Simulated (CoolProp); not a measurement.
A single-stage vapour-compression cycle with the fluid: evaporating at 217.15 K (dew point), condensing at 286.15 K (bubble point), superheat 5 K, subcooling 8 K, compressor efficiency 0.75, no pressure losses. The same conditions are run with several fluids, on thermodynamics alone (safety and materials aside).

The numbers come from the reference Helmholtz-energy equation of state of each fluid (nitrous oxide: Lemmon 2006; R22: Kamei 1995; CHF3 (R23): Penoncello 2003; CH3F (R41): Lemmon 2006; hydrogen sulfide: Lemmon 2006) in CoolProp.

**Question.** Rank nitrous oxide, R22, CHF3 (R23), CH3F (R41), hydrogen sulfide by cooling COP, highest first.

**Answer.** R22 (1.85), hydrogen sulfide (1.77), CH3F (R41) (1.65), nitrous oxide (1.57), CHF3 (R23) (1.52)

```tsv
fluid	pressure ratio	discharge temperature (K)	refrigerating effect (kJ/kg)	volumetric capacity (kJ/m³)
nitrous oxide	8.44	396.7	220	2880
R22	15.9	376.8	177	397
CHF3 (R23)	9.40	360.6	130	2010
CH3F (R41)	9.48	404.4	319	1920
hydrogen sulfide	11.8	461.7	422	1000
```
